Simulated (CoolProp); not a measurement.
A single-stage vapour-compression cycle with the fluid: evaporating at 304.15 K (dew point), condensing at 342.15 K (bubble point), superheat 10 K, subcooling 8 K, compressor efficiency 0.6, no pressure losses. The same conditions are run with several fluids, on thermodynamics alone (safety and materials aside).

Computed with CoolProp (reference Helmholtz-energy equation of state of each fluid (methanol: de Reuck 1993; R365MFC: Lemmon 2016; n-perfluorohexane: Gao 2022; R236FA: Pan 2012; n-butane: Bücker 2006; R1234ze(Z): Akasaka 2019)).

```
fluid              cooling COP  pressure ratio  discharge temperature (K)  refrigerating effect (kJ/kg)  volumetric capacity (kJ/m³)
-----------------  -----------  --------------  -------------------------  ----------------------------  ---------------------------
methanol                   [?]             [?]                      471.1                          1110                          317
R365MFC                   4.35            3.58                      352.7                           160                          674
n-perfluorohexane         4.07             [?]                      342.1                          67.5                          [?]
R236FA                    4.13            2.90                        [?]                           112                         2380
n-butane                   [?]            2.71                      358.2                           [?]                         2080
R1234ze(Z)                4.33            3.01                        [?]                           171                         1750
```

Task: Complete the blanks.

Result: 
- methanol, cooling COP: 4.32
- methanol, pressure ratio: 5.24
- n-perfluorohexane, pressure ratio: 3.92
- n-perfluorohexane, volumetric capacity (kJ/m³): 341
- R236FA, discharge temperature (K): 354.0
- n-butane, cooling COP: 4.28
- n-butane, refrigerating effect (kJ/kg): 296
- R1234ze(Z), discharge temperature (K): 365.3

The compression ends wet for: n-perfluorohexane.
